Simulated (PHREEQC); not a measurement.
PHREEQC input (Pitzer model, pitzer.dat):

```
SOLUTION 1
  temp 25
  units mol/kgw
  pH 7 charge
  Cl 6.08
  Na 5.8
  K 0.28
END
```

Output (species under 1e-10 mol/kgw left out):

```
Initial solution 1.

-----------------------------Solution composition------------------------------

	Elements           Molality       Moles

	Cl                6.080e+00   6.080e+00
	K                 2.800e-01   2.800e-01
	Na                5.800e+00   5.800e+00

----------------------------Description of solution----------------------------

                                       pH  =   6.405      Charge balance
                                       pe  =   4.000
    Specific Conductance (µS/cm,  25°C)  = 250903
                        Density (g/cm³)  =   1.19706
                               Volume (L)  =   1.13598
                        Activity of water  =   0.758
                 Ionic strength (mol/kgw)  =   6.080e+00
                       Mass of water (kg)  =   1.000e+00
                 Total alkalinity (eq/kg)  =  -2.381e-17
                       Temperature (°C)  =  25.00
                  Electrical balance (eq)  =  -1.184e-14
 Percent error, 100*(Cat-|An|)/(Cat+|An|)  =  -0.00
                               Iterations  =   8
                         Gamma iterations  =   5
                      Osmotic coefficient  =   1.26385
                         Density of water  =   0.99704
                                  Total H  = 1.110124e+02
                                  Total O  = 5.550622e+01

----------------------------Distribution of species----------------------------

                                                    MacInnes  MacInnes
                                MacInnes       Log       Log       Log    mole V
   Species          Molality    Activity  Molality  Activity     Gamma  cm³/mol

   H+              5.551e-08   3.937e-07    -7.256    -6.405     0.851      0.00
   OH-             5.551e-08   1.949e-08    -7.256    -7.710    -0.455      4.82
   H2O             5.551e+01   7.582e-01     1.744    -0.120     0.000     18.07
Cl            6.080e+00
   Cl-             6.080e+00   3.735e+00     0.784     0.572    -0.212     20.11
K             2.800e-01
   K+              2.800e-01   2.291e-01    -0.553    -0.640    -0.087     12.16
Na            5.800e+00
   Na+             5.800e+00   9.142e+00     0.763     0.961     0.198      1.27

------------------------------Saturation indices-------------------------------

  Phase               SI** log IAP   log K(298 K,   1 atm)

  H2O(g)           -1.62     -0.12    1.50  H2O
  Halite           -0.05      1.53    1.58  NaCl
  Sylvite          -0.97     -0.07    0.90  KCl

**For a gas, SI = log10(fugacity). Fugacity = pressure * phi / 1 atm.
  For ideal gases, phi = 1.
```

Precipitation was switched off in this run. Rows of some solids may be left out of the saturation table. The pe isn't typed and stays at its default of 4, so the indices of metals, sulfur and redox gases mean little.
